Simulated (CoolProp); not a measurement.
A single-stage vapour-compression cycle with the fluid: evaporating at 310.15 K (dew point), condensing at 367.15 K (bubble point), superheat 0 K, subcooling 0 K, compressor efficiency 0.9, no pressure losses. The same conditions are run with several fluids, on thermodynamics alone (safety and materials aside).

The numbers come from the reference Helmholtz-energy equation of state of each fluid (R1234ze(Z): Akasaka 2019; dimethyl carbonate: Zhou 2011; neopentane: Lemmon 2006; n-butane: Bücker 2006; isopentane: Lemmon 2006; R11: Jacobsen 1992) in CoolProp.

```tsv
fluid	cooling COP	pressure ratio	discharge temperature (K)	refrigerating effect (kJ/kg)	volumetric capacity (kJ/m³)
R1234ze(Z)	(withheld)	4.49	367.6	118	(withheld)
dimethyl carbonate	4.10	(withheld)	369.7	303	(withheld)
neopentane	3.05	4.01	367.2	146	(withheld)
n-butane	3.27	3.90	367.2	193	(withheld)
isopentane	3.43	4.60	367.2	193	785
R11	3.91	(withheld)	373.0	123	1090
```

Question: Some entries are withheld; supply them.

Answer: 
- R1234ze(Z), cooling COP: 3.46
- R1234ze(Z), volumetric capacity (kJ/m³): 1520
- dimethyl carbonate, pressure ratio: 8.76
- dimethyl carbonate, volumetric capacity (kJ/m³): 139
- neopentane, volumetric capacity (kJ/m³): 1100
- n-butane, volumetric capacity (kJ/m³): 1680
- R11, pressure ratio: 4.56

The compression ends wet for: neopentane; n-butane; isopentane.
